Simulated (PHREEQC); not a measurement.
PHREEQC input (ion-association model, phreeqc.dat):

```
SOLUTION 1
  temp 20
  units mmol/kgw
  pH 1.97
  pe 10.4
  Na 1.31
  K 19.5
  Ca 9.01
  Mg 5.73
  Cl 16.4
  S(6) 27.7
  Fe(3) 0.0176
  N(5) 1.14
  Cu(2) 0.0243
  Sr 0.0234
END
```

Output (species under 1e-12 mol/kgw left out):

```
Initial solution 1.

-----------------------------Solution composition------------------------------

	Elements           Molality       Moles

	Ca                9.010e-03   9.010e-03
	Cl                1.640e-02   1.640e-02
	Cu(2)             2.430e-05   2.430e-05
	Fe(3)             1.760e-05   1.760e-05
	K                 1.950e-02   1.950e-02
	Mg                5.730e-03   5.730e-03
	N(5)              1.140e-03   1.140e-03
	Na                1.310e-03   1.310e-03
	S(6)              2.770e-02   2.770e-02
	Sr                2.340e-05   2.340e-05

----------------------------Description of solution----------------------------

                                       pH  =   1.970
                                       pe  =  10.400
    Specific Conductance (µS/cm,  20°C)  = 8013
                        Density (g/cm³)  =   1.00195
                               Volume (L)  =   1.00267
                        Activity of water  =   0.999
                 Ionic strength (mol/kgw)  =   7.903e-02
                       Mass of water (kg)  =   1.000e+00
                 Total alkalinity (eq/kg)  =  -2.019e-02
                       Temperature (°C)  =  20.00
                  Electrical balance (eq)  =  -2.344e-03
 Percent error, 100*(Cat-|An|)/(Cat+|An|)  =  -2.16
                               Iterations  =   8
                                  Total H  = 1.110326e+02
                                  Total O  = 5.562044e+01

----------------------------Distribution of species----------------------------

                                               Log       Log       Log    mole V
   Species          Molality    Activity  Molality  Activity     Gamma  cm³/mol

   H+              1.282e-02   1.072e-02    -1.892    -1.970    -0.078      0.00
   H2O             5.551e+01   9.985e-01     1.744    -0.001     0.000     18.05
Ca            9.010e-03
   Ca+2            6.155e-03   2.588e-03    -2.211    -2.587    -0.376    -17.59
   CaSO4           2.634e-03   2.682e-03    -2.579    -2.572     0.008      7.30
   CaHSO4+         2.215e-04   1.764e-04    -3.655    -3.754    -0.099     (0)
Cl            1.640e-02
   Cl-             1.640e-02   1.287e-02    -1.785    -1.890    -0.105     18.13
   CuCl+           2.361e-07   1.859e-07    -6.627    -6.731    -0.104      2.28
   FeCl+2          1.500e-07   6.121e-08    -6.824    -7.213    -0.389     (0)
   FeCl2+          5.174e-09   4.135e-09    -8.286    -8.384    -0.097     (0)
   CuCl2           1.194e-09   1.216e-09    -8.923    -8.915     0.008     24.79
   FeCl3           5.226e-12   5.322e-12   -11.282   -11.274     0.008     (0)
Cu(2)         2.430e-05
   Cu+2            1.600e-05   6.882e-06    -4.796    -5.162    -0.366    -26.00
   CuSO4           8.067e-06   8.216e-06    -5.093    -5.085     0.008     12.42
   CuCl+           2.361e-07   1.859e-07    -6.627    -6.731    -0.104      2.28
   CuCl2           1.194e-09   1.216e-09    -8.923    -8.915     0.008     24.79
   CuOH+           8.147e-12   6.413e-12   -11.089   -11.193    -0.104     (0)
Fe(3)         1.760e-05
   FeSO4+          1.373e-05   1.098e-05    -4.862    -4.960    -0.097     (0)
   Fe(SO4)2-       1.791e-06   1.426e-06    -5.747    -5.846    -0.099     (0)
   Fe+3            9.263e-07   1.850e-07    -6.033    -6.733    -0.700     (0)
   FeHSO4+2        7.883e-07   3.168e-07    -6.103    -6.499    -0.396     (0)
   FeOH+2          2.023e-07   8.251e-08    -6.694    -7.083    -0.389     (0)
   FeCl+2          1.500e-07   6.121e-08    -6.824    -7.213    -0.389     (0)
   FeCl2+          5.174e-09   4.135e-09    -8.286    -8.384    -0.097     (0)
   Fe(OH)2+        2.613e-09   2.100e-09    -8.583    -8.678    -0.095     (0)
   Fe2(OH)2+4      8.672e-12   2.261e-13   -11.062   -12.646    -1.584     (0)
   FeCl3           5.226e-12   5.322e-12   -11.282   -11.274     0.008     (0)
K             1.950e-02
   K+              1.879e-02   1.471e-02    -1.726    -1.832    -0.106      9.04
   KSO4-           7.126e-04   5.727e-04    -3.147    -3.242    -0.095     34.19
Mg            5.730e-03
   Mg+2            3.741e-03   1.627e-03    -2.427    -2.789    -0.362    -21.04
   MgSO4           1.989e-03   2.026e-03    -2.701    -2.693     0.008      5.63
N(5)          1.140e-03
   NO3-            1.140e-03   8.821e-04    -2.943    -3.054    -0.111     29.21
Na            1.310e-03
   Na+             1.273e-03   1.018e-03    -2.895    -2.992    -0.097     -1.41
   NaSO4-          3.724e-05   2.993e-05    -4.429    -4.524    -0.095     16.07
S(6)          2.770e-02
   SO4-2           1.495e-02   6.056e-03    -1.825    -2.218    -0.393     14.70
   HSO4-           7.121e-03   5.669e-03    -2.147    -2.246    -0.099     40.13
   CaSO4           2.634e-03   2.682e-03    -2.579    -2.572     0.008      7.30
   MgSO4           1.989e-03   2.026e-03    -2.701    -2.693     0.008      5.63
   KSO4-           7.126e-04   5.727e-04    -3.147    -3.242    -0.095     34.19
   CaHSO4+         2.215e-04   1.764e-04    -3.655    -3.754    -0.099     (0)
   NaSO4-          3.724e-05   2.993e-05    -4.429    -4.524    -0.095     16.07
   FeSO4+          1.373e-05   1.098e-05    -4.862    -4.960    -0.097     (0)
   CuSO4           8.067e-06   8.216e-06    -5.093    -5.085     0.008     12.42
   SrSO4           7.396e-06   7.531e-06    -5.131    -5.123     0.008     24.04
   Fe(SO4)2-       1.791e-06   1.426e-06    -5.747    -5.846    -0.099     (0)
   FeHSO4+2        7.883e-07   3.168e-07    -6.103    -6.499    -0.396     (0)
Sr            2.340e-05
   Sr+2            1.600e-05   6.772e-06    -4.796    -5.169    -0.374    -17.10
   SrSO4           7.396e-06   7.531e-06    -5.131    -5.123     0.008     24.04

------------------------------Saturation indices-------------------------------

  Phase               SI** log IAP   log K(293 K,   1 atm)

  Celestite        -0.76     -7.39   -6.63  SrSO4
  Fe(OH)3(a)       -5.72     -0.82    4.89  Fe(OH)3
  Goethite         -0.01     -0.82   -0.82  FeOOH
  Gypsum           -0.23     -4.81   -4.58  CaSO4:2H2O
  H2(g)           -24.78    -27.87   -3.09  H2
  H2O(g)           -1.63     -0.00    1.63  H2O
  Halite           -6.45     -4.88    1.57  NaCl
  Hematite          1.97     -1.65   -3.62  Fe2O3
  Jarosite-K       -5.83    -14.65   -8.82  KFe3(SO4)2(OH)6
  O2(g)           -35.43    -38.29   -2.85  O2
  Sylvite          -4.60     -3.72    0.87  KCl

**For a gas, SI = log10(fugacity). Fugacity = pressure * phi / 1 atm.
  For ideal gases, phi = 1.
```

No solid was allowed to form. Saturation is exceeded, for instance for Hematite (slow to form); the values hold only as long as no solid forms. Complexes and solids missing from the database can't appear. Rows of some solids may be left out of the saturation table.
